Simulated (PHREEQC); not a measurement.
**Spent oxide etchant: speciation**

Dissolve 5.3 mmol/kgw NH4HF2, 7.9 mmol/kgw H2SiF6 and 6.9 mmol/kgw H2SO4 at 25 °C. Closed to the air; pH follows from the charge balance.

All values are PHREEQC results (ion-association model, wateq4f.dat), not measurements.

Problem. Give the saturation index SI = log(IAP/K) of SiO2(a) (SiO2), Chalcedony (SiO2), Quartz (SiO2), before anything precipitates. Which could form?

Solution. SiO2(a) -2.23; Chalcedony -1.39; Quartz -0.97. All of them are undersaturated. (pH 1.74.)

SiF6-2 is the database's only silicon fluoride.
